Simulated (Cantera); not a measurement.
Input: 1 mol CHF3, 0.011 mol CH4, held at 44.3 Torr.

Cantera equilibrium calculation (NASA polynomials, part measured and part estimated; ideal gas, pure solids and liquids). Candidate condensed phases: C, C6H6, C7H8, C8H18; 95 gas species. Gases not in the tables: C2F6 and larger saturated fluorocarbons. Kinetics and transport are ignored. All values below are at 1723 K.

Base state: HF 0.680, CF4 0.317, CF2 0.00178, F 0.000331, CF3 0.000282 (mole fractions); condensed: C(graphite).

Problem. What changes in the equilibrium state with this change: pressure from 44.3 Torr to 10.0 Torr?

Solution. 
| species | before | after |
|---|---|---|
| HF | 0.680 | 0.679 |
| CF4 | 0.317 | 0.316 |
| CF2 | 0.00178 | 0.00374 |
| F | 0.000331 | 0.00101 |
| CF3 | 0.000282 | 0.000407 |
| C(graphite), mol | 0.521 | 0.519 |

Problem. What changes in the equilibrium state with this change: CHF3 replaced by CH2F2?

Solution. 
```csv
species,before,after
HF,0.680,0.989
H2,2.96e-8,0.0108
H,1.29e-7,7.82e-5
CF4,0.317,<1e-9
CF3,0.000282,<1e-9
CF2,0.00178,1.03e-8
"C(graphite), mol",0.521,1.01
```
